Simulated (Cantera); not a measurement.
Adiabatic ignition

An adiabatic, constant-volume homogeneous reactor starts with C₂H₄ : O₂ : N₂ = 1 : 9.38 : 35.2 (molar parts), equivalence ratio 0.32, at 1375 K and 1.00 bar.

Model: GRI-Mech 3.0 (53 species, 325 reactions), integrated in Cantera. GRI-Mech 3.0 was tuned for natural gas; its chemistry of ethylene as a main component is partial and can be far from experiment.

```tsv
t (s)	T (K)	P (bar)	x C₂H₄	x O₂	x HO₂	x C₂H₂	x C₂H₆	x CO
1.00e-6	1375	1.00	0.0219	0.206	9.61e-12	2.08e-8	<1e-12	9.51e-12
2.78e-6	1375	1.00	0.0219	0.206	6.87e-11	5.78e-8	<1e-12	6.89e-11
7.74e-6	1375	1.000	0.0219	0.206	7.07e-10	1.61e-7	<1e-12	7.12e-10
2.15e-5	1375	1.000	0.0219	0.206	2.36e-8	4.49e-7	<1e-12	2.38e-8
6.00e-5	1376	1.00	0.0218	0.206	7.85e-5	6.79e-6	1.95e-7	8.91e-5
0.000167	2117	1.56	<1e-12	0.135	8.59e-6	<1e-12	<1e-12	0.00793
0.000464	2293	1.67	<1e-12	0.138	4.26e-6	<1e-12	<1e-12	0.00216
0.00129	2320	1.69	<1e-12	0.138	4.63e-6	<1e-12	<1e-12	0.00117
0.00360	2319	1.69	<1e-12	0.138	4.62e-6	<1e-12	<1e-12	0.00116
0.0100	2316	1.69	<1e-12	0.138	4.56e-6	<1e-12	<1e-12	0.00114
0.0278	2309	1.68	<1e-12	0.136	4.44e-6	<1e-12	<1e-12	0.00110
0.0775	2298	1.68	<1e-12	0.134	4.24e-6	<1e-12	<1e-12	0.00104
0.216	2291	1.67	<1e-12	0.133	4.12e-6	<1e-12	<1e-12	0.00100
0.600	2290	1.67	<1e-12	0.133	4.11e-6	<1e-12	<1e-12	0.00100
```
x: mole fraction; the columns are a selection and need not sum to one.

| Item | Result |
|---|---|
| time of steepest temperature rise | 87.4 µs |
| temperature at 0.600 s | 2290 K |
| equilibrium temperature | 2290 K |
| x(C₂H₄) at 0.600 s | <1e-12 (gas-phase equilibrium <1e-12) |
| x(O₂) at 0.600 s | 0.133 (gas-phase equilibrium 0.133) |
| x(HO₂) at 0.600 s | 4.11e-6 (gas-phase equilibrium 4.11e-6) |
